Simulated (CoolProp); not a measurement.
The fluid at 298.44 K and 0.203 MPa is throttled through a valve to 0.0837 MPa with no heat exchange. The same conditions are run with several fluids, on thermodynamics alone (safety and materials aside).

Computed with CoolProp (reference Helmholtz-energy equation of state of each fluid (R236FA: Pan 2012; R143a: Lemmon and Jacobsen 2000; normal hydrogen: Leachman 2009; R13: Platzer 1990; CF3OCH3 (HFE-143m): Akasaka 2012)). The equations of Platzer and Polt are older, rougher fits.

| fluid | temperature change (K) | final density (kg/m³) |
|---|---|---|
| R236FA | -2.9 | 5.33 |
| R143a | -2.3 | 2.90 |
| normal hydrogen | +0.0 | 0.0680 |
| R13 | -1.3 | 3.57 |
| CF3OCH3 (HFE-143m) | -2.9 | 3.48 |
